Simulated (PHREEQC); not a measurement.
Part of a PHREEQC output (ion-association model, wateq4f.dat) (species under 1e-09 mol/kgw left out):

```
Initial solution 1.

-----------------------------Solution composition------------------------------

	Elements           Molality       Moles

	As(5)             1.000e-03   1.000e-03
	Cl                6.400e-05   6.400e-05
	F                 3.902e-02   3.902e-02
	N(-3)             1.934e-02   1.934e-02
	Si                1.700e-04   1.700e-04

----------------------------Description of solution----------------------------

                                       pH  =   3.112      Charge balance
                                       pe  =   4.000
                        Activity of water  =   0.999
                 Ionic strength (mol/kgw)  =   2.038e-02
                       Mass of water (kg)  =   1.000e+00
                 Total alkalinity (eq/kg)  =  -2.074e-02
                       Temperature (°C)  =  20.00
                  Electrical balance (eq)  =  -1.086e-14
 Percent error, 100*(Cat-|An|)/(Cat+|An|)  =  -0.00
                               Iterations  =  18
                                  Total H  = 1.111119e+02
                                  Total O  = 5.551022e+01

----------------------------Distribution of species----------------------------

                                               Log       Log       Log    mole V
   Species          Molality    Activity  Molality  Activity     Gamma  cm³/mol

   H+              8.695e-04   7.735e-04    -3.061    -3.112    -0.051      0.00
   H2O             5.551e+01   9.990e-01     1.744    -0.000     0.000     18.05
As(5)         1.000e-03
   H2AsO4-         8.869e-04   7.723e-04    -3.052    -3.112    -0.060     (0)
   H3AsO4          1.130e-04   1.135e-04    -3.947    -3.945     0.002     (0)
   HAsO4-2         1.175e-07   6.756e-08    -6.930    -7.170    -0.240     (0)
Cl            6.400e-05
   Cl-             6.400e-05   5.552e-05    -4.194    -4.256    -0.062     (0)
F             3.902e-02
   F-              1.784e-02   1.547e-02    -1.749    -1.811    -0.062     (0)
   HF              1.633e-02   1.641e-02    -1.787    -1.785     0.002     (0)
   HF2-            1.077e-03   9.339e-04    -2.968    -3.030    -0.062     (0)
   H2F2            8.348e-04   8.388e-04    -3.078    -3.076     0.002     (0)
   SiF6-2          1.700e-04   9.917e-05    -3.770    -4.004    -0.234     (0)
N(-3)         1.934e-02
   NH4+            1.934e-02   1.684e-02    -1.714    -1.774    -0.060     (0)
   NH3             8.662e-09   8.662e-09    -8.062    -8.062     0.000     (0)
Si            1.700e-04
   SiF6-2          1.700e-04   9.917e-05    -3.770    -4.004    -0.234     (0)

------------------------------Saturation indices-------------------------------

  Phase               SI** log IAP   log K(293 K,   1 atm)

  As2O5(cr)       -16.21     -7.89    8.32  As2O5
  Chalcedony       -7.47    -11.08   -3.61  SiO2
  Cristobalite     -7.42    -11.08   -3.66  SiO2
  H2(g)           -14.22    -17.35   -3.13  H2
  H2O(g)           -1.64     -0.00    1.64  H2O
  NH3(g)           -9.93     -8.06    1.87  NH3
  O2(g)           -56.47    -59.32   -2.85  O2
  Quartz           -7.02    -11.08   -4.06  SiO2
  Silicagel        -8.00    -11.08   -3.07  SiO2
  SiO2(a)          -8.32    -11.08   -2.75  SiO2

**For a gas, SI = log10(fugacity). Fugacity = pressure * phi / 1 atm.
  For ideal gases, phi = 1.
```

Task: What share of the As does its main species hold, and what mean charge does dissolved As carry?

Result: H2AsO4- holds 89 % of the As; over all its species the charge per As is -0.89.

This is a speciation only: nothing precipitates in the calculation. Complexes and solids missing from the database can't appear. SiF6-2 is the database's only silicon fluoride. Rows of some solids may be left out of the saturation table. The pe isn't typed and stays at its default of 4, so the indices of metals, sulfur and redox gases mean little.
